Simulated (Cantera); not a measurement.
What does this Cantera script print?

```python
import numpy as np
import cantera as ct

gas_names = [...]  # 139 gases of nasa_gas.yaml made of C, H, N, O, Ti
cond_names = """
    C(gr) C6H6(L) C7H8(L) C8H18(L),n-octa H2O(s) H2O(L) Ti(a) Ti(b) Ti(L) TiC(s) TiC(L) TiN(s) TiN(L)
    TiO(a) TiO(b) TiO(L) TiO2(ru) TiO2(L) Ti2O3(a) Ti2O3(b) Ti2O3(L) Ti3O5(a) Ti3O5(b) Ti3O5(L) Ti4O7(s)
    Ti4O7(L)
""".split()


# ... load() reads the species with a 1 bar reference pressure and builds the phases ...
atoms = {
    'Ti(OiPr)4': {'Ti': 1, 'C': 12, 'H': 28, 'O': 4},
    'H2O': {'H': 2, 'O': 1},
    'N2': {'N': 2},
}
top_T = {'C(gr)': 4500}  # K; cautious upper limits of use, not melting points


# ... equilibrate(T, P, feed) seeds the gas with the atoms and calls Mixture.equilibrate('TP', solver="vcs", rtol=1e-11, max_steps=5000) ...
results = []
feed = {'Ti(OiPr)4': 1, 'H2O': 8.7, 'N2': 1.9}  # mol
P = 1000  # Pa
for T in [1198, 1273, 1348, 1423, 1498, 1573, 1648, 1723, 1798, 1873, 1948, 2023, 2098, 2173]:
    mix = equilibrate(T, P, feed)
    results.append((T, P, feed, dict(zip(mix.species_names, mix.species_moles))))

top = {s: max(r[3][s] / sum(r[3][g] for g in gas_names) for r in results) for s in gas_names}
cols = sorted((s for s in top if top[s] > 0.001), key=lambda s: -top[s])[:7]
seen = [c for c in cond_names if any(r[3].get(c, 0) > 1e-12 for r in results)]
print("log10 of partial pressures in bar; condensed amounts in mol")
print(f"{'T/K':>10s}" + "".join(f"{s[:9]:>10s}" for s in cols + seen))
for T, P, feed, n in results:
    ng = sum(n[g] for g in gas_names)
    print(f"{T:10.4g}" + "".join(f"{np.log10(max(n[s] / ng * P / 1e5, 1e-99)):10.3f}" for s in cols)
          + "".join(f"{n.get(c, 0):10.4g}" for c in seen))
```

Output:

```
log10 of partial pressures in bar; condensed amounts in mol
       T/K        H2        CO        N2         H    TiN(s)    TiO(L)  Ti2O3(b)  Ti3O5(b)
      1198    -2.204    -2.481    -3.353    -7.823    0.5802         0         0    0.1399
      1273    -2.204    -2.481    -3.353    -7.249    0.5816         0         0    0.1395
      1348    -2.204    -2.481    -3.354    -6.738    0.5821         0         0    0.1393
      1423    -2.204    -2.481    -3.348    -6.280    0.5361         0     0.232         0
      1498    -2.204    -2.481    -3.348    -5.867    0.5363         0    0.2318         0
      1573    -2.205    -2.481    -3.348    -5.493    0.5366         0    0.2317         0
      1648    -2.205    -2.481    -3.348    -5.153    0.5368         0    0.2316         0
      1723    -2.205    -2.481    -3.348    -4.842     0.537         0    0.2315         0
      1798    -2.206    -2.482    -3.348    -4.556    0.5372         0    0.2314         0
      1873    -2.207    -2.482    -3.349    -4.294    0.5373         0    0.2312         0
      1948    -2.209    -2.483    -3.350    -4.052    0.5372         0    0.2309         0
      2023    -2.214    -2.486    -3.323    -3.829    0.3056    0.6901         0         0
      2098    -2.220    -2.488    -3.324    -3.622    0.3028    0.6839         0         0
      2173    -2.228    -2.491    -3.327    -3.430    0.2944    0.6652         0         0
```

Cantera equilibrium calculation (NASA polynomials, part measured and part estimated; ideal gas, pure solids and liquids). The feed counts by its element totals alone. Mutual solubility and eutectic melting of coexisting phases are not modelled. TiN, TiO: taken at fixed stoichiometry. Condensed phases not in the tables: solid solutions among these carbides, nitrides and lower oxides.
